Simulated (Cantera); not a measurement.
What does this Cantera script print?

```python
import numpy as np
import cantera as ct

gas_names = """
    C CCL CCL2 CCL3 CCL4 CH CHCL CHCL3 CH2 CH2CL2 CH3 CH3CL CH4 C2 C2CL2 C2CL4 C2CL6 C2H C2HCL
    C2H2,acetylene C2H2,vinylidene C2H3,vinyl C2H4 C2H5 C2H6 C3 C3H3,propargyl C3H4,allene C3H4,propyne
    C3H4,cyclo- C3H5,allyl C3H6,propylene C3H6,cyclo- C3H7,n-propyl C3H7,i-propyl C3H8 C4 C4H2
    C4H4,1,3-cyclo- C4H6,butadiene C4H6,2-butyne C4H6,cyclo- C4H8,1-butene C4H8,cis2-buten
    C4H8,tr2-butene C4H8,isobutene C4H8,cyclo- C4H9,n-butyl C4H9,i-butyl C4H9,s-butyl C4H9,t-butyl
    C4H10,isobutane C4H10,n-butane C5 C5H6,1,3cyclo- C5H8,cyclo- C5H10,1-pentene C5H10,cyclo-
    C5H11,pentyl C5H11,t-pentyl C5H12,n-pentane C5H12,i-pentane CH3C(CH3)2CH3 C6H2 C6H5,phenyl C6H6
    C6H10,cyclo- C6H12,1-hexene C6H12,cyclo- C6H13,n-hexyl C7H7,benzyl C7H8 C7H14,1-heptene
    C7H15,n-heptyl C7H16,n-heptane C8H8,styrene C8H10,ethylbenz C8H16,1-octene C8H17,n-octyl
    C8H18,isooctane C8H18,n-octane C9H19,n-nonyl C10H8,naphthale C10H21,n-decyl C12H9,o-bipheny
    C12H10,bipheny CL CL2 H HCL H2 Si SiC SiC2 SiC4H12 SiCL SiCL2 SiCL3 SiCL4 SiH SiHCL3 SiH2 SiH2CL2
    SiH3 SiH3CL SiH4 Si2 Si2C Si3
""".split()
cond_names = """
    C(gr) C6H6(L) C7H8(L) C8H18(L),n-octa Si(cr) Si(L) SiC(b)
""".split()


def load(file, names, dense=False):
    # The tables refer to 1 bar. Condensed volumes are neglected.
    table = {s.name: s for s in ct.Species.list_from_file(file)}
    out = []
    for n in names:
        d = dict(table[n].input_data)
        d["thermo"] = dict(d["thermo"], **{"reference-pressure": 1e5})
        if dense:
            d["equation-of-state"] = {"model": "constant-volume", "density": "1e6 g/cm^3"}
        out.append(ct.Species.from_dict(d))
    return out


gas = ct.Solution(thermo="ideal-gas", species=load("nasa_gas.yaml", gas_names))
cond = {s.name: ct.Solution(thermo="fixed-stoichiometry", species=[s], name=s.name)
        for s in load("nasa_condensed.yaml", cond_names, dense=True)}
atoms = {
    '(CH3)2SiCl2': {'C': 2, 'H': 6, 'Si': 1, 'CL': 2},
    'C2H2': {'C': 2, 'H': 2},
    'H2': {'H': 2},
}
top_T = {'C(gr)': 4500, 'SiC(b)': 3050}  # K; cautious upper limits of use, not melting points


def equilibrate(T, P, feed):
    n = {}
    for name, mol in feed.items():
        for a, k in atoms[name].items():
            n[a] = n.get(a, 0.0) + k * mol
    gas.TPX = T, P, n
    mass = sum(n.values()) * gas.mean_molecular_weight
    gas.equilibrate("TP")
    valid = [c for c in cond.values() if c.min_temp <= T <= top_T.get(c.name, c.max_temp)]
    mix = ct.Mixture([(gas, mass / gas.mean_molecular_weight)] + [(c, 0.0) for c in valid])
    mix.T, mix.P = T, P
    mix.equilibrate("TP", solver="vcs", rtol=1e-11, max_steps=5000)
    return mix


results = []
feed = {'(CH3)2SiCl2': 1, 'C2H2': 0.023, 'H2': 9.9}  # mol
T = 2450  # K
P = 67000  # Pa
mix = equilibrate(T, P, feed)
results.append((T, P, feed, dict(zip(mix.species_names, mix.species_moles))))
print(gas.report(threshold=1e-06))
for i in range(1, mix.n_phases):
    print(f"{mix.phase(i).name:16s} {mix.phase_moles(i):12.5e} mol")
```

Result:

```
       temperature   2450 K
          pressure   67000 Pa
           density   0.023999 kg/m^3
  mean mol. weight   7.2964 kg/kmol
   phase of matter   gas

                          1 kg             1 kmol
                     ---------------   ---------------
          enthalpy        8.8376e+06        6.4483e+07  J
   internal energy        6.0458e+06        4.4112e+07  J
           entropy             29180        2.1291e+05  J/K
    Gibbs function       -6.2654e+07       -4.5715e+08  J
 heat capacity c_p            4913.7             35852  J/K
 heat capacity c_v            3774.2             27538  J/K

                      mass frac. Y      mole frac. X     chem. pot. / RT
                     ---------------   ---------------   ---------------
               CH2        3.9073e-06        2.0325e-06           -23.945
               CH3        7.6381e-05        3.7067e-05            -34.31
               CH4        0.00016662        7.5778e-05           -44.675
               C2H          4.32e-05        1.2593e-05           -16.797
             C2HCL        9.6192e-05        1.1605e-05           -40.437
    C2H2,acetylene          0.025936         0.0072679           -27.162
   C2H2,vinylidene        1.7007e-05        4.7659e-06           -27.162
              C2H4        1.3582e-05        3.5326e-06           -47.891
              C4H2        0.00017933        2.6138e-05           -33.594
                CL          0.011689         0.0024059            -23.64
                 H         0.0030949          0.022402           -10.365
               HCL           0.62976           0.12604           -34.005
                H2           0.23018           0.83309           -20.729
                Si         0.0039561         0.0010278           -8.5473
              SiC2         0.0016433        0.00023011            -14.98
              SiCL         0.0050962        0.00058526           -32.188
             SiCL2          0.084402         0.0062215           -55.828
             SiCL3         0.0008283        4.4956e-05           -79.468
               SiH        0.00087417        0.00021924           -18.912
            SiHCL3        2.1124e-05         1.138e-06           -89.832
              SiH2        0.00062142        0.00015063           -29.277
           SiH2CL2        1.8121e-05        1.3091e-06           -76.557
               Si2        4.1613e-05        5.4055e-06           -17.095
              Si2C         0.0012044        0.00012889           -20.311
     [  +85 minor]         3.365e-05        5.0459e-06

C(gr)             9.51883e-01 mol
Si(L)             0.00000e+00 mol
SiC(b)            8.76398e-01 mol
```

Cantera equilibrium calculation (NASA polynomials, part measured and part estimated; ideal gas, pure solids and liquids). The feed counts by its element totals alone. The tables' values for SiCl, SiCl3 are old estimates; treat these amounts as uncertain. Gases not in the tables: Si2H6 and higher silanes.
